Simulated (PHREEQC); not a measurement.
0.22 mol of Pyrite (FeS2) reacts with 1 kg of water holding 3.2 mmol/kgw CaCl2 at 25 °C by the database's rate law, with log area 0.7 (m² per mol), exponents 0.67, 0.5 (O2) and -0.11 (H+). Oxygen is held at 0.21 atm. The system is closed to CO2. Solids allowed: Gypsum, Fe(OH)3(a). Others were left out.

Base run: PHREEQC, ion-association model, phreeqc.dat. Each further column changes one thing. The table gives pH.

```
time (s)  base  surface area ten times larger
--------  ----  -----------------------------
312500    3.63                           2.95
625000    3.43                           2.77
937500    3.30                           2.66
1250000   3.21                           2.58
1880000   3.09                           2.46
2190000   3.05                           2.41
2500000   3.01                           2.38
2810000   2.98                           2.34
3120000   2.95                           2.31
3440000   2.93                           2.28
4060000   2.88                           2.23
4380000   2.86                           2.21
4690000   2.85                           2.19
5000000   2.83                           2.17
```
